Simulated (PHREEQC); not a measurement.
Ca(OH)2 is added in steps, without added water, to 1 kg of water holding 0.2 mol/kgw KH2PO4, 3.1e-05 mol/kgw HCl and 1.9e-05 mol/kgw H4SiO4, at 25 °C. O2 is buffered at 0.21 atm. CO2 from the air is kept out. Only these solids could form: Portlandite, Hydroxyapatite, SiO2(a).

Base run: PHREEQC, ion-association model, wateq4f.dat. Each further column changes one thing. The table gives H3SiO4- (mol/kgw).

| Ca(OH)2 added (mol) | base | HCl from 3.1e-05 to 0.000155 mol/kgw | KH2PO4 left out | HCl replaced by RbCl at the same molality | no solid may form |
|---|---|---|---|---|---|
| 0 | 1.02e-10 | … | 9.15e-11 | 1.04e-10 | 1.02e-10 |
| 0.01125 | 1.30e-9 | 1.29e-9 | 1.60e-5 | 1.30e-9 | 2.66e-9 |
| 0.03375 | 3.15e-9 | 3.13e-9 | 1.41e-5 | 3.16e-9 | 9.42e-9 |
| 0.045 | 4.46e-9 | 4.44e-9 | 1.41e-5 | 4.47e-9 | 1.45e-8 |
| 0.0675 | 8.03e-9 | 8.00e-9 | 1.41e-5 | 8.04e-9 | 3.37e-8 |
| 0.07875 | 1.05e-8 | 1.05e-8 | 1.41e-5 | 1.05e-8 | 5.58e-8 |
| 0.1013 | 1.80e-8 | 1.80e-8 | 1.41e-5 | 1.80e-8 | 2.49e-7 |
| 0.1125 | 2.41e-8 | … | 1.41e-5 | 2.41e-8 | 5.63e-7 |
| 0.135 | 4.92e-8 | 4.90e-8 | 1.41e-5 | 4.93e-8 | … |
| 0.1462 | 8.23e-8 | … | 1.41e-5 | 8.25e-8 | 2.63e-6 |
| 0.1688 | 1.35e-5 | … | 1.41e-5 | 1.36e-5 | 5.99e-6 |
| 0.18 | 1.77e-5 | 1.77e-5 | 1.41e-5 | 1.77e-5 | 9.25e-6 |

Question: Some entries are withheld; supply them.

Answer: 
- 0, HCl from 3.1e-05 to 0.000155 mol/kgw: 9.48e-11
- 0.1125, HCl from 3.1e-05 to 0.000155 mol/kgw: 2.40e-8
- 0.135, no solid may form: 1.71e-6
- 0.1462, HCl from 3.1e-05 to 0.000155 mol/kgw: 8.18e-8
- 0.1688, HCl from 3.1e-05 to 0.000155 mol/kgw: 1.33e-5

H3PO4, which wateq4f.dat lacks, is added to it with the constant of phreeqc.dat.  In at least one series the solution becomes supersaturated in solids that the run did not let form, among them Hydroxyapatite. Solids allowed in the column 'KH2PO4 left out': Portlandite, SiO2(a).
